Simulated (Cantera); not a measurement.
Input (Python, Cantera) and output of one run.

```python
import numpy as np
import cantera as ct

gas_names = """
    CL CLO CL2 Fe FeCL FeCL2 FeCL3 FeO Fe(OH)2 Fe2CL4 Fe2CL6 H HCL HOCL HO2 H2 H2O H2O2 O OH O2 O3
""".split()
cond_names = """
    Fe(a) Fe(c) Fe(d) Fe(L) FeCL2(s) FeCL2(L) FeCL3(s) FeCL3(L) FeO(s) FeO(L) Fe(OH)2(s) Fe(OH)3(s)
    Fe2O3(s) Fe3O4(s) H2O(s) H2O(L)
""".split()


# ... load() reads the species with a 1 bar reference pressure and builds the phases ...
atoms = {
    'Fe3O4': {'Fe': 3, 'O': 4},
    'Cl2': {'CL': 2},
    'H2': {'H': 2},
}
top_T = {'Fe2O3(s)': 1830, 'Fe3O4(s)': 1870}  # K; cautious upper limits of use, not melting points


# ... equilibrate(T, P, feed) seeds the gas with the atoms and calls Mixture.equilibrate('TP', solver="vcs", rtol=1e-11, max_steps=5000) ...
results = []
P = 25000  # Pa
for T in [1100, 1150, 1200, 1250, 1300, 1350, 1400, 1450, 1500, 1550]:
    for m in [0.84, 1, 1.2, 1.4, 1.7, 2, 2.3, 2.7, 3.2, 3.8, 4.5, 5.4]:
        feed = {'Fe3O4': 1, 'Cl2': 0.22, 'H2': m}  # mol
        mix = equilibrate(T, P, feed)
        results.append((T, P, feed, dict(zip(mix.species_names, mix.species_moles))))

for T, P, feed, n in results:
    print(f"{T:7g} {feed['H2']:10.4g}  " + (" + ".join(c for c in cond_names if n.get(c, 0) > 1e-12) or "gas only"))
```

It prints:

```
   1100       0.84  FeO(s) + Fe3O4(s)
   1100          1  FeO(s) + Fe3O4(s)
   1100        1.2  FeO(s) + Fe3O4(s)
   1100        1.4  FeO(s)
   1100        1.7  FeO(s)
   1100          2  FeO(s)
   1100        2.3  FeO(s)
   1100        2.7  FeO(s)
   1100        3.2  FeO(s)
   1100        3.8  FeO(s)
   1100        4.5  FeO(s)
   1100        5.4  FeO(s)
   1150       0.84  FeO(s) + Fe3O4(s)
   1150          1  FeO(s) + Fe3O4(s)
   1150        1.2  FeO(s) + Fe3O4(s)
   1150        1.4  FeO(s)
   1150        1.7  FeO(s)
   1150          2  FeO(s)
   1150        2.3  FeO(s)
   1150        2.7  FeO(s)
   1150        3.2  FeO(s)
   1150        3.8  FeO(s)
   1150        4.5  FeO(s)
   1150        5.4  Fe(a) + FeO(s)
   1200       0.84  FeO(s) + Fe3O4(s)
   1200          1  FeO(s) + Fe3O4(s)
   1200        1.2  FeO(s) + Fe3O4(s)
   1200        1.4  FeO(s)
   1200        1.7  FeO(s)
   1200          2  FeO(s)
   1200        2.3  FeO(s)
   1200        2.7  FeO(s)
   1200        3.2  FeO(s)
   1200        3.8  FeO(s)
   1200        4.5  FeO(s)
   1200        5.4  Fe(c) + FeO(s)
   1250       0.84  FeO(s) + Fe3O4(s)
   1250          1  FeO(s) + Fe3O4(s)
   1250        1.2  FeO(s) + Fe3O4(s)
   1250        1.4  FeO(s)
   1250        1.7  FeO(s)
   1250          2  FeO(s)
   1250        2.3  FeO(s)
   1250        2.7  FeO(s)
   1250        3.2  FeO(s)
   1250        3.8  FeO(s)
   1250        4.5  FeO(s)
   1250        5.4  Fe(c) + FeO(s)
   1300       0.84  FeO(s) + Fe3O4(s)
   1300          1  FeO(s) + Fe3O4(s)
   1300        1.2  FeO(s) + Fe3O4(s)
   1300        1.4  FeO(s)
   1300        1.7  FeO(s)
   1300          2  FeO(s)
   1300        2.3  FeO(s)
   1300        2.7  FeO(s)
   1300        3.2  FeO(s)
   1300        3.8  FeO(s)
   1300        4.5  Fe(c) + FeO(s)
   1300        5.4  Fe(c) + FeO(s)
   1350       0.84  FeO(s) + Fe3O4(s)
   1350          1  FeO(s) + Fe3O4(s)
   1350        1.2  FeO(s) + Fe3O4(s)
   1350        1.4  FeO(s)
   1350        1.7  FeO(s)
   1350          2  FeO(s)
   1350        2.3  FeO(s)
   1350        2.7  FeO(s)
   1350        3.2  FeO(s)
   1350        3.8  FeO(s)
   1350        4.5  Fe(c) + FeO(s)
   1350        5.4  Fe(c) + FeO(s)
   1400       0.84  FeO(s) + Fe3O4(s)
   1400          1  FeO(s) + Fe3O4(s)
   1400        1.2  FeO(s) + Fe3O4(s)
   1400        1.4  FeO(s)
   1400        1.7  FeO(s)
   1400          2  FeO(s)
   1400        2.3  FeO(s)
   1400        2.7  FeO(s)
   1400        3.2  FeO(s)
   1400        3.8  FeO(s)
   1400        4.5  Fe(c) + FeO(s)
   1400        5.4  Fe(c) + FeO(s)
   1450       0.84  FeO(s) + Fe3O4(s)
   1450          1  FeO(s) + Fe3O4(s)
   1450        1.2  FeO(s) + Fe3O4(s)
   1450        1.4  FeO(s)
   1450        1.7  FeO(s)
   1450          2  FeO(s)
   1450        2.3  FeO(s)
   1450        2.7  FeO(s)
   1450        3.2  FeO(s)
   1450        3.8  FeO(s)
   1450        4.5  Fe(c) + FeO(s)
   1450        5.4  Fe(c) + FeO(s)
   1500       0.84  FeO(s) + Fe3O4(s)
   1500          1  FeO(s) + Fe3O4(s)
   1500        1.2  FeO(s) + Fe3O4(s)
   1500        1.4  FeO(s)
   1500        1.7  FeO(s)
   1500          2  FeO(s)
   1500        2.3  FeO(s)
   1500        2.7  FeO(s)
   1500        3.2  FeO(s)
   1500        3.8  Fe(c) + FeO(s)
   1500        4.5  Fe(c) + FeO(s)
   1500        5.4  Fe(c) + FeO(s)
   1550       0.84  FeO(s) + Fe3O4(s)
   1550          1  FeO(s) + Fe3O4(s)
   1550        1.2  FeO(s) + Fe3O4(s)
   1550        1.4  FeO(s)
   1550        1.7  FeO(s)
   1550          2  FeO(s)
   1550        2.3  FeO(s)
   1550        2.7  FeO(s)
   1550        3.2  FeO(s)
   1550        3.8  Fe(c) + FeO(s)
   1550        4.5  Fe(c) + FeO(s)
   1550        5.4  Fe(c) + FeO(s)
```

Method: chemical equilibrium by Gibbs-energy minimisation in Cantera with the NASA 1993 tables (ideal gas, pure condensed phases). Mutual solubility and eutectic melting of coexisting phases are not modelled. The tables' stoichiometric FeO is somewhat more stable than real wüstite, so its field is too wide. FeO: taken at fixed stoichiometry.
